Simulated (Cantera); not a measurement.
An adiabatic, constant-volume homogeneous reactor starts with CH4 : O2 : N2 = 1 : 1.67 : 6.27 (molar parts), at 1250 K and 10.0 bar. Integrator tolerance rtol = 1e-08.

Model: GRI-Mech 3.0 (53 species, 325 reactions), integrated in Cantera. Above 3000 K some thermodynamic fits are extrapolated.

```
quantity                                                              before                                      after
---------------------------------  -----------------------------------------  -----------------------------------------
time of steepest temperature rise                                    2.69 ms                                    2.97 ms
temperature at 2.00 s                                                 3046 K                                     3040 K
equilibrium temperature                                               3046 K                                     3040 K
x(CH4) at 2.00 s                   2.85e-12 (gas-phase equilibrium 3.39e-12)  2.45e-12 (gas-phase equilibrium 2.92e-12)
x(O2) at 2.00 s                      0.00377 (gas-phase equilibrium 0.00377)    0.00389 (gas-phase equilibrium 0.00389)
x(CH2O) at 2.00 s                    1.81e-8 (gas-phase equilibrium 1.81e-8)    1.66e-8 (gas-phase equilibrium 1.66e-8)
x(H2O2) at 2.00 s                    1.00e-6 (gas-phase equilibrium 1.00e-6)    9.58e-7 (gas-phase equilibrium 9.58e-7)
x(C2H) at 2.00 s                       <1e-12 (gas-phase equilibrium <1e-12)      <1e-12 (gas-phase equilibrium <1e-12)
x(CH2CO) at 2.00 s                     <1e-12 (gas-phase equilibrium <1e-12)      <1e-12 (gas-phase equilibrium <1e-12)
x(CO2) at 2.00 s                       0.0467 (gas-phase equilibrium 0.0467)      0.0465 (gas-phase equilibrium 0.0465)
```

Q: Which change was made?
A. initial temperature 1250 to 1350 K
B. pressure from 10.0 bar to 1.00 bar
C. pressure from 10.0 bar to 9.10 bar
D. N2 6.27 to 17 parts

A: C, pressure from 10.0 bar to 9.10 bar
